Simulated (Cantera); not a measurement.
Input: 1 mol Al2O3, 1.1 mol MgO, a varied amount of N2, equilibrated at 2648 K and 0.100 bar.

These are equilibrium values from Cantera (NASA tables, ideal gas, pure condensed phases), not measurements of a reactor. Candidate condensed phases: Al, AlN, Al2O3, Mg, MgAl2O4, MgO; 20 gas species. Condensed phases not in the tables: alloys, solid solutions and most ternary compounds. Rates play no part.

Problem. At 4.8 mol N2, list the 6 most abundant gas species with their mole fractions, and the condensed phases.

Solution. N2 0.965, Mg 0.0195, O 0.00604, NO 0.00470, O2 0.00439, MgO 0.000672. Condensed: MgAl2O4(l).
